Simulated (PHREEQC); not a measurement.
Part of a PHREEQC output (ion-association model, phreeqc.dat) (species under 1e-09 mol/kgw left out):

```
Initial solution 1.

-----------------------------Solution composition------------------------------

	Elements           Molality       Moles

	B                 1.700e-01   1.700e-01
	F                 2.900e-03   2.900e-03
	S(6)              5.700e-03   5.700e-03
	Si                1.500e-04   1.500e-04

----------------------------Description of solution----------------------------

                                       pH  =   2.046      Charge balance
                                       pe  =   4.000
    Specific Conductance (µS/cm,  25°C)  = 3795
                        Density (g/cm³)  =   1.00134
                               Volume (L)  =   1.00977
                        Activity of water  =   0.997
                 Ionic strength (mol/kgw)  =   1.347e-02
                       Mass of water (kg)  =   1.000e+00
                 Total alkalinity (eq/kg)  =  -1.430e-02
                       Temperature (°C)  =  25.00
                  Electrical balance (eq)  =  -2.134e-13
 Percent error, 100*(Cat-|An|)/(Cat+|An|)  =  -0.00
                               Iterations  =  10
                                  Total H  = 1.115346e+02
                                  Total O  = 5.603823e+01

----------------------------Distribution of species----------------------------

                                               Log       Log       Log    mole V
   Species          Molality    Activity  Molality  Activity     Gamma  cm³/mol

   H+              9.955e-03   8.994e-03    -2.002    -2.046    -0.044      0.00
   H2O             5.551e+01   9.968e-01     1.744    -0.001     0.000     18.07
B             1.700e-01
   H3BO3           1.693e-01   1.699e-01    -0.771    -0.770     0.001     39.23
   BF4-            2.902e-04   2.581e-04    -3.537    -3.588    -0.051     (0)
   BF2(OH)2-       2.422e-04   2.154e-04    -3.616    -3.667    -0.051     (0)
   BF3OH-          1.376e-04   1.223e-04    -3.862    -3.912    -0.051     (0)
   BF(OH)3-        4.365e-06   3.881e-06    -5.360    -5.411    -0.051     (0)
   H2BO3-          1.222e-08   1.087e-08    -7.913    -7.964    -0.051     (0)
F             2.900e-03
   HF              7.719e-04   7.743e-04    -3.112    -3.111     0.001     12.50
   BF4-            2.902e-04   2.581e-04    -3.537    -3.588    -0.051     (0)
   BF2(OH)2-       2.422e-04   2.154e-04    -3.616    -3.667    -0.051     (0)
   BF3OH-          1.376e-04   1.223e-04    -3.862    -3.912    -0.051     (0)
   F-              6.473e-05   5.740e-05    -4.189    -4.241    -0.052     -1.24
   BF(OH)3-        4.365e-06   3.881e-06    -5.360    -5.411    -0.051     (0)
   HF2-            1.918e-07   1.705e-07    -6.717    -6.768    -0.051     22.14
   SiF6-2          8.530e-08   5.396e-08    -7.069    -7.268    -0.199     42.89
S(6)          5.700e-03
   SO4-2           3.516e-03   2.221e-03    -2.454    -2.653    -0.199     14.83
   HSO4-           2.184e-03   1.942e-03    -2.661    -2.712    -0.051     40.36
Si            1.500e-04
   H4SiO4          1.499e-04   1.504e-04    -3.824    -3.823     0.001     52.08
   SiF6-2          8.530e-08   5.396e-08    -7.069    -7.268    -0.199     42.89

------------------------------Saturation indices-------------------------------

  Phase               SI** log IAP   log K(298 K,   1 atm)

  Chalcedony       -0.27     -3.82   -3.55  SiO2
  H2(g)           -12.14    -15.24   -3.10  H2
  H2O(g)           -1.50     -0.00    1.50  H2O
  O2(g)           -59.01    -61.90   -2.89  O2
  Quartz            0.16     -3.82   -3.98  SiO2
  SiO2(a)          -1.11     -3.82   -2.71  SiO2

**For a gas, SI = log10(fugacity). Fugacity = pressure * phi / 1 atm.
  For ideal gases, phi = 1.
```

**Question.** What share of the F does its main species hold, and what mean charge does dissolved F carry?

**Answer.** BF4- holds 40 % of the F; over all its species the charge per F is -0.25.

This is a speciation only: nothing precipitates in the calculation. Saturation is exceeded, for instance for Quartz (slow to form); the values hold only as long as no solid forms. SiF6-2 is the database's only silicon fluoride. Real BF4- forms and hydrolyses slowly; the run takes it at equilibrium. Rows of some solids may be left out of the saturation table. The pe isn't typed and stays at its default of 4, so the indices of metals, sulfur and redox gases mean little. The printed conductance leaves out ions that have no diffusion coefficient in the database.
